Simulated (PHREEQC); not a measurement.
A solution holds 0.077 mol HF, 0.28 mol (NH4)2HPO4 and 6.1e-05 mol NaBF4 per kg of water, at 44 °C. Closed to the air; pH follows from the charge balance.

Computed with PHREEQC (ion-association model, phreeqc.dat).

Each row changes one thing in this solution. No solid was allowed to form.

```csv
case,pH,ionic strength (mol/kgw),HPO4-2 (mol/kgw),H2PO4- (mol/kgw),NH3 (mol/kgw),Na+ (mol/kgw)
as made,6.97,0.753,0.198,0.0820,0.00478,5.60e-5
NaBF4 replaced by NaHS at the same molality,6.98,0.753,0.198,0.0818,0.00479,5.60e-5
0.071 mol/kgw NaHCO3 added,7.00,…,…,0.0756,0.00495,…
NaBF4 from 6.1e-05 to 5.49e-05 mol/kgw,6.97,0.753,0.198,0.0819,0.00478,…
(NH4)2HPO4 from 0.28 to 0.308 mol/kgw,7.01,0.836,0.225,0.0827,0.00554,5.56e-5
NaBF4 from 6.1e-05 to 0.00061 mol/kgw,6.96,0.752,0.197,0.0835,0.00466,0.000560
NaBF4 from 6.1e-05 to 1.22e-05 mol/kgw,6.97,0.753,0.198,0.0818,0.00479,1.12e-5
diluted 5-fold with water,7.13,0.148,0.0385,0.0175,0.00202,…
temperature from 44 to 20 °C,7.08,0.760,0.202,0.0784,0.00123,5.57e-5
```

Task: Complete the blanks.

Result: 
- 0.071 mol/kgw NaHCO3 added, ionic strength (mol/kgw): 0.820
- 0.071 mol/kgw NaHCO3 added, HPO4-2 (mol/kgw): 0.200
- 0.071 mol/kgw NaHCO3 added, Na+ (mol/kgw): 0.0645
- NaBF4 from 6.1e-05 to 5.49e-05 mol/kgw, Na+ (mol/kgw): 5.04e-5
- diluted 5-fold with water, Na+ (mol/kgw): 1.19e-5

The ionic strength passes 0.7 mol/kgw, the rough limit of the ion-association models, in as made; NaBF4 replaced by NaHS at the same molality; 0.071 mol/kgw NaHCO3 added; NaBF4 from 6.1e-05 to 5.49e-05 mol/kgw; (NH4)2HPO4 from 0.28 to 0.308 mol/kgw; NaBF4 from 6.1e-05 to 0.00061 mol/kgw; NaBF4 from 6.1e-05 to 1.22e-05 mol/kgw; temperature from 44 to 20 °C. Carbamate, which ammonia and carbonate form, is missing from the database. Away from 25 °C the constants follow the database's enthalpies or fits; those with neither stay at their 25 °C values. Real BF4- forms and hydrolyses slowly; the run takes it at equilibrium.
